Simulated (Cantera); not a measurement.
Cantera run:

```python
import numpy as np
import cantera as ct

gas_names = """
    F2 CL2
""".split()
cond_names = """
    MgCL2(s) MgCL2(L) MgF2(s) MgF2(L)
""".split()


# ... load() reads the species with a 1 bar reference pressure and builds the phases ...
species = {s.name: s for s in load("nasa_gas.yaml", gas_names) + load("nasa_condensed.yaml", cond_names)}
# Each term lists the table entries of one substance; the one whose range holds T is used.
reactions = {
    'F2(g) + MgCl2 = Cl2(g) + MgF2':
        [(-1, ['F2']), (-1, ['MgCL2(s)', 'MgCL2(L)']), (1, ['CL2']), (1, ['MgF2(s)', 'MgF2(L)'])],
}


def pick(names, T):
    return next(species[n] for n in names if species[n].thermo.min_temp <= T <= species[n].thermo.max_temp)


results = []
for label, terms in reactions.items():
    print(label)
    print("     T/K   dH/kJ  dS/(J/K)   dG/kJ   log10 K")
    for T in [300, 1048, 1148, 1248, 1348, 1448, 1548, 1648, 1748, 1848, 1948]:
        used = [(nu, pick(names, T)) for nu, names in terms]
        dH = sum(nu * s.thermo.h(T) for nu, s in used) / 1e6
        dS = sum(nu * s.thermo.s(T) for nu, s in used) / 1e3
        dG = dH - T * dS / 1e3
        logK = -dG * 1e6 / (ct.gas_constant * T * np.log(10))
        results.append((label, T, dH, dS, dG, logK, [s.name for _, s in used]))
        print(f"{T:8g} {dH:8.1f} {dS:8.1f} {dG:8.1f} {logK:8.2f}")
```

Result:

```
F2(g) + MgCl2 = Cl2(g) + MgF2
     T/K   dH/kJ  dS/(J/K)   dG/kJ   log10 K
     300   -482.7    -12.2   -479.0    83.40
    1048   -529.1    -61.4   -464.7    23.16
    1148   -530.2    -62.4   -458.5    20.86
    1248   -531.2    -63.3   -452.2    18.93
    1348   -532.2    -64.1   -445.9    17.28
    1448   -533.2    -64.8   -439.4    15.85
    1548   -475.3    -27.1   -433.4    14.62
    1648   -475.1    -26.9   -430.7    13.65
    1748   -474.9    -26.8   -428.0    12.79
    1848   -474.6    -26.7   -425.3    12.02
    1948   -474.4    -26.6   -422.7    11.33
```

Source: NASA polynomial tables (part measured, part estimated), evaluated in Cantera. Condensed species are held in their standard states even where they would react or evaporate.
